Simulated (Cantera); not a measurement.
A Cantera script and its output.

```python
import numpy as np
import cantera as ct

gas = ct.Solution("gri30.yaml")
gas.TPX = 1100, 1000000, {'C2H4': 1, 'O2': 2.73, 'N2': 10.3}
reactor = ct.IdealGasConstPressureReactor(gas, energy="on", clone=False)
net = ct.ReactorNet([reactor])
net.rtol, net.atol = 1e-08, 1e-16
show = ['C2H4', 'O2', 'NO', 'C2H2', 'OH', 'H2']
times = np.geomspace(9e-06, 6, 16)

steps = ct.SolutionArray(gas, extra=["t"])
rows = []
print(f"{'t/s':>10s}{'T/K':>9s}{'P/Pa':>11s}" + "".join(f"{s:>11s}" for s in show))
for t in times:
    while net.time < t:
        t_next = net.step()
        steps.append(gas.state, t=t_next)
    rows.append([np.interp(t, steps.t, y) for y in (steps.T, steps.P, *steps(*show).X.T)])
    print(f"{t:10.3e}{rows[-1][0]:9.1f}{rows[-1][1]:11.4g}" + "".join(f"{x:11.3e}" for x in rows[-1][2:]))
rate = np.gradient(steps.T, steps.t)
print("integrator steps:", len(steps.t))
if steps.T.max() > steps.T[0] + 200:
    print(f"time of steepest temperature rise: {steps.t[rate.argmax()]:.4e} s")
gas.TPX = 1100, 1000000, {'C2H4': 1, 'O2': 2.73, 'N2': 10.3}
gas.equilibrate("HP")
print(f"equilibrium (HP): T = {gas.T:.1f} K  " + "  ".join(f"{s} {gas[s].X[0]:.3e}" for s in show))
```

It prints:

```
       t/s      T/K       P/Pa       C2H4         O2         NO       C2H2         OH         H2
 9.000e-06   1100.0      1e+06  7.128e-02  1.946e-01  5.761e-26  5.112e-10  1.356e-15  5.112e-10
 2.200e-05   1100.0      1e+06  7.128e-02  1.946e-01  1.676e-25  1.250e-09  1.726e-15  1.250e-09
 5.380e-05   1100.0      1e+06  7.128e-02  1.946e-01  5.269e-25  3.056e-09  2.471e-15  3.056e-09
 1.315e-04   1100.0      1e+06  7.128e-02  1.946e-01  1.788e-24  7.471e-09  3.645e-15  7.471e-09
 3.216e-04   1100.0      1e+06  7.128e-02  1.946e-01  6.089e-24  1.827e-08  4.990e-15  1.827e-08
 7.862e-04   1100.0      1e+06  7.128e-02  1.946e-01  2.058e-23  4.466e-08  7.311e-15  4.466e-08
 1.922e-03   1100.0      1e+06  7.128e-02  1.946e-01  8.664e-23  1.092e-07  1.694e-14  1.092e-07
 4.700e-03   1100.0      1e+06  7.128e-02  1.946e-01  8.233e-22  2.670e-07  1.223e-13  2.673e-07
 1.149e-02   2846.1      1e+06  3.576e-21  7.945e-03  7.071e-03  1.329e-16  1.014e-02  1.106e-02
 2.809e-02   2845.7      1e+06  3.594e-21  7.907e-03  7.201e-03  1.333e-16  1.012e-02  1.107e-02
 6.868e-02   2845.7      1e+06  3.594e-21  7.907e-03  7.201e-03  1.333e-16  1.012e-02  1.107e-02
 1.679e-01   2845.7      1e+06  3.594e-21  7.907e-03  7.201e-03  1.333e-16  1.012e-02  1.107e-02
 4.106e-01   2845.7      1e+06  3.594e-21  7.907e-03  7.201e-03  1.333e-16  1.012e-02  1.107e-02
 1.004e+00   2845.7      1e+06  3.594e-21  7.907e-03  7.201e-03  1.333e-16  1.012e-02  1.107e-02
 2.454e+00   2845.7      1e+06  3.594e-21  7.907e-03  7.201e-03  1.333e-16  1.012e-02  1.107e-02
 6.000e+00   2845.7      1e+06  3.594e-21  7.907e-03  7.201e-03  1.333e-16  1.012e-02  1.107e-02
integrator steps: 2105
time of steepest temperature rise: 1.0707e-02 s
equilibrium (HP): T = 2845.7 K  C2H4 3.874e-21  O2 7.907e-03  NO 7.201e-03  C2H2 1.414e-16  OH 1.012e-02  H2 1.107e-02
```

Computed with Cantera and GRI-Mech 3.0 (53 species, 325 reactions). GRI-Mech 3.0 was tuned for natural gas; its chemistry of ethylene as a main component is partial and can be far from experiment.
